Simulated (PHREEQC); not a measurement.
PHREEQC input (ion-association model, phreeqc.dat):

```
SOLUTION 1
  temp 20
  units mmol/kgw
  pH 7 charge
  N(5) 5
  S(6) 66
  Zn 66
  Cl 1.4
  K 1.4
END
```

Output (species under 1e-10 mol/kgw left out):

```
Initial solution 1.

-----------------------------Solution composition------------------------------

	Elements           Molality       Moles

	Cl                1.400e-03   1.400e-03
	K                 1.400e-03   1.400e-03
	N(5)              5.000e-03   5.000e-03
	S(6)              6.600e-02   6.600e-02
	Zn                6.600e-02   6.600e-02

----------------------------Description of solution----------------------------

                                       pH  =   2.660      Charge balance
                                       pe  =   4.000
    Specific Conductance (µS/cm,  20°C)  = 6051
                        Density (g/cm³)  =   1.00897
                               Volume (L)  =   1.00208
                        Activity of water  =   0.998
                 Ionic strength (mol/kgw)  =   1.457e-01
                       Mass of water (kg)  =   1.000e+00
                 Total alkalinity (eq/kg)  =  -5.000e-03
                       Temperature (°C)  =  20.00
                  Electrical balance (eq)  =  -2.940e-10
 Percent error, 100*(Cat-|An|)/(Cat+|An|)  =  -0.00
                               Iterations  =  14
                                  Total H  = 1.110174e+02
                                  Total O  = 5.578522e+01

----------------------------Distribution of species----------------------------

                                               Log       Log       Log    mole V
   Species          Molality    Activity  Molality  Activity     Gamma  cm³/mol

   H+              2.693e-03   2.185e-03    -2.570    -2.660    -0.091      0.00
   H2O             5.551e+01   9.982e-01     1.744    -0.001     0.000     18.05
Cl            1.400e-03
   Cl-             1.365e-03   1.011e-03    -2.865    -2.995    -0.130     18.22
   ZnCl+           3.525e-05   2.621e-05    -4.453    -4.581    -0.129    -19.46
   ZnCl2           2.629e-08   2.719e-08    -7.580    -7.566     0.015    112.53
   ZnOHCl          1.783e-10   1.843e-10    -9.749    -9.734     0.015     (0)
K             1.400e-03
   K+              1.325e-03   9.772e-04    -2.878    -3.010    -0.132      9.11
   KSO4-           7.549e-05   5.790e-05    -4.122    -4.237    -0.115     34.28
N(5)          5.000e-03
   NO3-            5.000e-03   3.619e-03    -2.301    -2.441    -0.140     29.31
S(6)          6.600e-02
   SO4-2           2.788e-02   9.214e-03    -1.555    -2.036    -0.481     15.06
   ZnSO4           2.421e-02   2.504e-02    -1.616    -1.601     0.015     22.58
   Zn(SO4)2-2      5.761e-03   1.950e-03    -2.239    -2.710    -0.470    -15.15
   HSO4-           2.307e-03   1.759e-03    -2.637    -2.755    -0.118     40.21
   KSO4-           7.549e-05   5.790e-05    -4.122    -4.237    -0.115     34.28
Zn            6.600e-02
   Zn+2            3.599e-02   1.205e-02    -1.444    -1.919    -0.475    -24.27
   ZnSO4           2.421e-02   2.504e-02    -1.616    -1.601     0.015     22.58
   Zn(SO4)2-2      5.761e-03   1.950e-03    -2.239    -2.710    -0.470    -15.15
   ZnCl+           3.525e-05   2.621e-05    -4.453    -4.581    -0.129    -19.46
   ZnCl2           2.629e-08   2.719e-08    -7.580    -7.566     0.015    112.53
   ZnOH+           5.382e-09   4.105e-09    -8.269    -8.387    -0.118     (0)
   ZnOHCl          1.783e-10   1.843e-10    -9.749    -9.734     0.015     (0)

------------------------------Saturation indices-------------------------------

  Phase               SI** log IAP   log K(293 K,   1 atm)

  H2(g)           -13.36    -16.45   -3.09  H2
  H2O(g)           -1.63     -0.00    1.63  H2O
  O2(g)           -58.27    -61.12   -2.85  O2
  Sylvite          -6.88     -6.01    0.87  KCl
  Zn(OH)2(e)       -8.10      3.40   11.50  Zn(OH)2

**For a gas, SI = log10(fugacity). Fugacity = pressure * phi / 1 atm.
  For ideal gases, phi = 1.
```

No solid was allowed to form. Rows of some solids may be left out of the saturation table. The pe isn't typed and stays at its default of 4, so the indices of metals, sulfur and redox gases mean little. The printed conductance leaves out ions that have no diffusion coefficient in the database.
